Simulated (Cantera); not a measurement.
What does this Cantera script print?

```python
import numpy as np
import cantera as ct

gas_names = """
    F H2O HF
""".split()
cond_names = """
    Li(cr) Li(L) LiOH(s) LiOH(L)
""".split()


def load(file, names, dense=False):
    # The tables refer to 1 bar. Condensed volumes are neglected.
    table = {s.name: s for s in ct.Species.list_from_file(file)}
    out = []
    for n in names:
        d = dict(table[n].input_data)
        d["thermo"] = dict(d["thermo"], **{"reference-pressure": 1e5})
        if dense:
            d["equation-of-state"] = {"model": "constant-volume", "density": "1e6 g/cm^3"}
        out.append(ct.Species.from_dict(d))
    return out


species = {s.name: s for s in load("nasa_gas.yaml", gas_names) + load("nasa_condensed.yaml", cond_names)}
# Each term lists the table entries of one substance; the one whose range holds T is used.
reactions = {
    'F(g) + H2O(g) + Li = LiOH + HF(g)':
        [(-1, ['F']), (-1, ['H2O']), (-1, ['Li(cr)', 'Li(L)']), (1, ['LiOH(s)', 'LiOH(L)']), (1, ['HF'])],
}


def pick(names, T):
    return next(species[n] for n in names if species[n].thermo.min_temp <= T <= species[n].thermo.max_temp)


results = []
for label, terms in reactions.items():
    print(label)
    print("     T/K   dH/kJ  dS/(J/K)   dG/kJ   log10 K")
    for T in [300, 1550, 1600, 1650, 1700, 1750, 1800, 1850, 1900, 1950, 2000]:
        used = [(nu, pick(names, T)) for nu, names in terms]
        dH = sum(nu * s.thermo.h(T) for nu, s in used) / 1e6
        dS = sum(nu * s.thermo.s(T) for nu, s in used) / 1e3
        dG = dH - T * dS / 1e3
        logK = -dG * 1e6 / (ct.gas_constant * T * np.log(10))
        results.append((label, T, dH, dS, dG, logK, [s.name for _, s in used]))
        print(f"{T:8g} {dH:8.1f} {dS:8.1f} {dG:8.1f} {logK:8.2f}")
```

Output:

```
F(g) + H2O(g) + Li = LiOH + HF(g)
     T/K   dH/kJ  dS/(J/K)   dG/kJ   log10 K
     300   -595.1   -160.0   -547.1    95.25
    1550   -554.4   -115.2   -375.8    12.67
    1600   -553.3   -114.5   -370.1    12.08
    1650   -552.3   -113.9   -364.4    11.54
    1700   -551.3   -113.3   -358.7    11.02
    1750   -550.3   -112.7   -353.1    10.54
    1800   -549.3   -112.2   -347.4    10.08
    1850   -548.4   -111.6   -341.8     9.65
    1900   -547.5   -111.2   -336.3     9.24
    1950   -546.6   -110.7   -330.7     8.86
    2000   -545.7   -110.2   -325.2     8.49
```

Standard-state values (1 bar) from the NASA 1993 polynomials, evaluated with Cantera. Condensed species are held in their standard states even where they would react or evaporate.
